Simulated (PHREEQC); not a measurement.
Synthetic water in mg/kgw, 65 °C, pH 7.27: Na 11800; K 481; Ca 376; Mg 360; Cl 19000; S(6) as SO4 1380; Alkalinity as HCO3 6.11; Sr 24.8; Ba 2.75.

Valence states are taken as typed.

Equilibrium calculation in PHREEQC: Pitzer model, pitzer.dat.

```
Item                         Result
--------------------  -------------
ionic strength        0.609 mol/kgw
activity of water             0.982
specific conductance    97800 µS/cm
density                 1.003 g/cm³
osmotic coefficient           0.912
charge-balance error          0.9 %
```

```tsv
species	molality	activity	log γ
Cl-	0.536	0.337	-0.202
Na+	0.513	0.355	-0.160
Mg+2	0.0148	0.00320	-0.666
SO4-2	0.0144	0.00131	-1.038
K+	0.0123	0.00795	-0.190
Ca+2	0.00938	0.00187	-0.701
Sr+2	0.000283	5.61e-5	-0.703
HCO3-	9.19e-5	5.43e-5	-0.228
Ba+2	2.00e-5	3.48e-6	-0.760
CO2	5.24e-6	5.76e-6	0.041
```

No solid was allowed to form. Saturation is exceeded, for instance for Barite; the values hold only as long as no solid forms. Constants without temperature data keep their 25 °C values here.
